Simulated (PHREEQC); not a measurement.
Part of a PHREEQC output (ion-association model, phreeqc.dat) (species under 1e-09 mol/kgw left out):

```
Initial solution 1.

-----------------------------Solution composition------------------------------

	Elements           Molality       Moles

	Al                8.540e-03   8.540e-03
	Ca                1.480e-05   1.480e-05
	Cl                3.714e-02   3.714e-02  Charge balance
	Cu(2)             1.840e-03   1.840e-03
	Fe(3)             1.770e-04   1.770e-04
	K                 2.530e-03   2.530e-03
	Mg                1.530e-02   1.530e-02
	Na                5.400e-02   5.400e-02
	S(6)              4.050e-02   4.050e-02
	Sr                5.370e-05   5.370e-05

----------------------------Description of solution----------------------------

                                       pH  =   3.400
                                       pe  =  10.600
    Specific Conductance (µS/cm,  70°C)  = 16299
                        Density (g/cm³)  =   0.98396
                               Volume (L)  =   1.02371
                        Activity of water  =   0.998
                 Ionic strength (mol/kgw)  =   1.080e-01
                       Mass of water (kg)  =   1.000e+00
                 Total alkalinity (eq/kg)  =  -1.398e-03
                       Temperature (°C)  =  70.00
                  Electrical balance (eq)  =  -3.839e-13
 Percent error, 100*(Cat-|An|)/(Cat+|An|)  =  -0.00
                               Iterations  =  10
                                  Total H  = 1.110143e+02
                                  Total O  = 5.566865e+01

----------------------------Distribution of species----------------------------

                                               Log       Log       Log    mole V
   Species          Molality    Activity  Molality  Activity     Gamma  cm³/mol

   H+              4.920e-04   3.981e-04    -3.308    -3.400    -0.092      0.00
   H2O             5.551e+01   9.976e-01     1.744    -0.001     0.000     18.43
Al            8.540e-03
   AlSO4+          6.014e-03   4.536e-03    -2.221    -2.343    -0.123     (0)
   Al(SO4)2-       1.424e-03   1.074e-03    -2.847    -2.969    -0.123     (0)
   Al+3            9.306e-04   1.384e-04    -3.031    -3.859    -0.828    -44.07
   AlOH+2          1.445e-04   5.018e-05    -3.840    -4.299    -0.459    -28.77
   Al(OH)2+        2.632e-05   2.020e-05    -4.580    -4.695    -0.115     (0)
   AlHSO4+2        9.003e-07   2.982e-07    -6.046    -6.525    -0.480     (0)
   Al(OH)3         8.316e-08   8.525e-08    -7.080    -7.069     0.011     (0)
   Al(OH)4-        1.583e-09   1.194e-09    -8.801    -8.923    -0.123     (0)
Ca            1.480e-05
   Ca+2            9.777e-06   3.431e-06    -5.010    -5.465    -0.455    -17.52
   CaSO4           4.982e-06   5.108e-06    -5.303    -5.292     0.011      8.53
   CaHSO4+         4.062e-08   3.082e-08    -7.391    -7.511    -0.120     (0)
Cl            3.714e-02
   Cl-             3.689e-02   2.740e-02    -1.433    -1.562    -0.129     18.18
   CuCl+           2.433e-04   1.815e-04    -3.614    -3.741    -0.127     -5.91
   CuCl2           3.977e-06   4.077e-06    -5.400    -5.390     0.011     62.72
   FeCl+2          9.899e-07   3.334e-07    -6.004    -6.477    -0.473     (0)
   FeCl2+          1.551e-08   1.182e-08    -7.809    -7.927    -0.118     (0)
   CuCl3-          1.062e-09   7.926e-10    -8.974    -9.101    -0.127     (0)
Cu(2)         1.840e-03
   Cu+2            1.002e-03   3.628e-04    -2.999    -3.440    -0.441    -26.84
   CuSO4           5.909e-04   6.057e-04    -3.229    -3.218     0.011     16.49
   CuCl+           2.433e-04   1.815e-04    -3.614    -3.741    -0.127     -5.91
   CuCl2           3.977e-06   4.077e-06    -5.400    -5.390     0.011     62.72
   CuOH+           1.218e-08   9.091e-09    -7.914    -8.041    -0.127     (0)
   Cu2(OH)2+2      5.297e-09   1.755e-09    -8.276    -8.756    -0.480     (0)
   CuCl3-          1.062e-09   7.926e-10    -8.974    -9.101    -0.127     (0)
Fe(3)         1.770e-04
   Fe(OH)2+        8.982e-05   6.895e-05    -4.047    -4.161    -0.115     (0)
   FeOH+2          5.599e-05   1.886e-05    -4.252    -4.724    -0.473     (0)
   FeSO4+          2.490e-05   1.897e-05    -4.604    -4.722    -0.118     (0)
   Fe(SO4)2-       3.979e-06   3.019e-06    -5.400    -5.520    -0.120     (0)
   FeCl+2          9.899e-07   3.334e-07    -6.004    -6.477    -0.473     (0)
   Fe+3            7.843e-07   1.166e-07    -6.105    -6.933    -0.828     (0)
   Fe2(OH)2+4      1.581e-07   1.903e-09    -6.801    -8.721    -1.920     (0)
   Fe(OH)3         1.193e-07   1.224e-07    -6.923    -6.912     0.011     (0)
   FeHSO4+2        7.946e-08   2.632e-08    -7.100    -7.580    -0.480     (0)
   FeCl2+          1.551e-08   1.182e-08    -7.809    -7.927    -0.118     (0)
K             2.530e-03
   K+              2.335e-03   1.728e-03    -2.632    -2.762    -0.131     10.16
   KSO4-           1.954e-04   1.500e-04    -3.709    -3.824    -0.115     34.53
Mg            1.530e-02
   MgSO4           9.020e-03   9.247e-03    -2.045    -2.034     0.011      6.87
   Mg+2            6.280e-03   2.308e-03    -2.202    -2.637    -0.435    -22.59
Na            5.400e-02
   Na+             5.193e-02   3.962e-02    -1.285    -1.402    -0.118      0.30
   NaSO4-          2.069e-03   1.588e-03    -2.684    -2.799    -0.115     13.45
S(6)          4.050e-02
   SO4-2           1.872e-02   6.243e-03    -1.728    -2.205    -0.477     17.35
   MgSO4           9.020e-03   9.247e-03    -2.045    -2.034     0.011      6.87
   AlSO4+          6.014e-03   4.536e-03    -2.221    -2.343    -0.123     (0)
   NaSO4-          2.069e-03   1.588e-03    -2.684    -2.799    -0.115     13.45
   Al(SO4)2-       1.424e-03   1.074e-03    -2.847    -2.969    -0.123     (0)
   HSO4-           9.847e-04   7.470e-04    -3.007    -3.127    -0.120     41.79
   CuSO4           5.909e-04   6.057e-04    -3.229    -3.218     0.011     16.49
   KSO4-           1.954e-04   1.500e-04    -3.709    -3.824    -0.115     34.53
   FeSO4+          2.490e-05   1.897e-05    -4.604    -4.722    -0.118     (0)
   SrSO4           2.147e-05   2.201e-05    -4.668    -4.657     0.011     25.26
   CaSO4           4.982e-06   5.108e-06    -5.303    -5.292     0.011      8.53
   Fe(SO4)2-       3.979e-06   3.019e-06    -5.400    -5.520    -0.120     (0)
   AlHSO4+2        9.003e-07   2.982e-07    -6.046    -6.525    -0.480     (0)
   FeHSO4+2        7.946e-08   2.632e-08    -7.100    -7.580    -0.480     (0)
   CaHSO4+         4.062e-08   3.082e-08    -7.391    -7.511    -0.120     (0)
Sr            5.370e-05
   Sr+2            3.223e-05   1.141e-05    -4.492    -4.943    -0.451    -17.87
   SrSO4           2.147e-05   2.201e-05    -4.668    -4.657     0.011     25.26

------------------------------Saturation indices-------------------------------

  Phase               SI** log IAP   log K(343 K,   1 atm)

  Al(OH)3(a)       -1.91      6.34    8.25  Al(OH)3
  Alunite           7.88      1.65   -6.23  KAl3(SO4)2(OH)6
  Celestite        -0.21     -7.15   -6.93  SrSO4
  Fe(OH)3(a)       -1.63      3.26    4.89  Fe(OH)3
  Gibbsite          0.42      6.34    5.92  Al(OH)3
  Goethite          5.66      3.26   -2.39  FeOOH
  Gypsum           -2.98     -7.67   -4.69  CaSO4:2H2O
  H2(g)           -28.18    -31.32   -3.14  H2
  H2O(g)           -0.52     -0.00    0.51  H2O
  Halite           -4.57     -2.96    1.60  NaCl
  Hematite         13.50      6.53   -6.97  Fe2O3
  Jarosite-K        4.64     -7.58  -12.22  KFe3(SO4)2(OH)6
  O2(g)           -14.04    -17.13   -3.09  O2
  Sylvite          -5.42     -4.32    1.10  KCl

**For a gas, SI = log10(fugacity). Fugacity = pressure * phi / 1 atm.
  For ideal gases, phi = 1.
```

Question: What share of the Mg does its main species hold, and what mean charge does dissolved Mg carry?

Answer: MgSO4 holds 59 % of the Mg; over all its species the charge per Mg is 0.82.

No solid was allowed to form. The solution is supersaturated, for example in Jarosite-K, Hematite (slow to form), so a real one may precipitate; this is no full list. Species that the database lacks are ignored. Away from 25 °C the constants follow the database's enthalpies or fits; those with neither stay at their 25 °C values. Rows of some solids may be left out of the saturation table. The printed conductance leaves out ions that have no diffusion coefficient in the database. Solids whose constants lack an enthalpy keep their 25 °C log K in the table.
